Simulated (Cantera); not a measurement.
A perfectly stirred reactor is fed with C2H4 : O2 : N2 = 1 : 6.38 : 24 (molar parts), at 15.0 bar; it is adiabatic with a 725 K inlet, and is followed from long to short residence time, starting on the burning branch (τ in s: 0.023, 0.0086, 0.0033, 0.0012, 0.00047, 0.00018, 6.8e-05, 2.6e-05, 9.9e-06, 3.7e-06).

Model: GRI-Mech 3.0 (53 species, 325 reactions), integrated in Cantera. GRI-Mech 3.0 was tuned for natural gas; its chemistry of ethylene as a main component is partial and can be far from experiment. The pressure lies above the range GRI-Mech 3.0 was tuned for (to about 10 atm).

Problem. What does this change do: O2 6.38 to 8.1 parts?

Solution. 
```json
[
 {"quantity": "blow-out, bracketed by the residence times tried", "before": "burning at 68.0 µs, out at 26.0 µs", "after": "burning at 68.0 µs, out at 26.0 µs"},
 {"quantity": "x(C2H4) at τ = 23.0 ms", "before": "3.82e-6", "after": "4.71e-6"},
 {"quantity": "x(O2) at τ = 23.0 ms", "before": "0.108", "after": "0.154"},
 {"quantity": "x(HO2) at τ = 23.0 ms", "before": "2.27e-6", "after": "2.43e-6"},
 {"quantity": "x(CH3) at τ = 23.0 ms", "before": "1.05e-7", "after": "1.06e-7"},
 {"quantity": "x(H2O2) at τ = 23.0 ms", "before": "1.32e-7", "after": "1.31e-7"},
 {"quantity": "x(C2H4) at τ = 0.180 ms", "before": "0.000115", "after": "0.000143"},
 {"quantity": "x(O2) at τ = 0.180 ms", "before": "0.110", "after": "0.157"},
 {"quantity": "x(HO2) at τ = 0.180 ms", "before": "3.42e-5", "after": "4.45e-5"},
 {"quantity": "x(CH3) at τ = 0.180 ms", "before": "7.75e-6", "after": "8.79e-6"},
 {"quantity": "x(H2O2) at τ = 0.180 ms", "before": "8.02e-7", "after": "9.04e-7"}
]
```

Problem. What does this change do: 1.2 parts H2 added?

Solution. 
```json
[
 {"quantity": "blow-out, bracketed by the residence times tried", "before": "burning at 68.0 µs, out at 26.0 µs", "after": "burning at 9.90 µs, out at 3.70 µs"},
 {"quantity": "x(C2H4) at τ = 23.0 ms", "before": "3.82e-6", "after": "1.15e-6"},
 {"quantity": "x(O2) at τ = 23.0 ms", "before": "0.108", "after": "0.0864"},
 {"quantity": "x(HO2) at τ = 23.0 ms", "before": "2.27e-6", "after": "4.14e-6"},
 {"quantity": "x(CH3) at τ = 23.0 ms", "before": "1.05e-7", "after": "5.50e-8"},
 {"quantity": "x(H2O2) at τ = 23.0 ms", "before": "1.32e-7", "after": "2.84e-7"},
 {"quantity": "x(C2H4) at τ = 0.180 ms", "before": "0.000115", "after": "5.39e-5"},
 {"quantity": "x(O2) at τ = 0.180 ms", "before": "0.110", "after": "0.0879"},
 {"quantity": "x(HO2) at τ = 0.180 ms", "before": "3.42e-5", "after": "1.91e-5"},
 {"quantity": "x(CH3) at τ = 0.180 ms", "before": "7.75e-6", "after": "4.29e-6"},
 {"quantity": "x(H2O2) at τ = 0.180 ms", "before": "8.02e-7", "after": "7.54e-7"}
]
```
